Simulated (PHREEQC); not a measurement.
## Silver or lead bath

A solution holds 0.079 mol/kgw Pb(NO3)2, 0.23 mol/kgw NaNO3 and 0.0074 mol/kgw Zn(NO3)2, at 20 °C. Closed to the air; pH follows from the charge balance.

Equilibrium calculation in PHREEQC: ion-association model, phreeqc.dat.

Question: Give the saturation index SI = log(IAP/K) of Pb(OH)2 (Pb(OH)2), Zn(OH)2(e) (Zn(OH)2), before anything precipitates. Which could form?

Answer: Pb(OH)2 -1.21; Zn(OH)2(e) -5.13. All of them are undersaturated. (pH 4.57.)
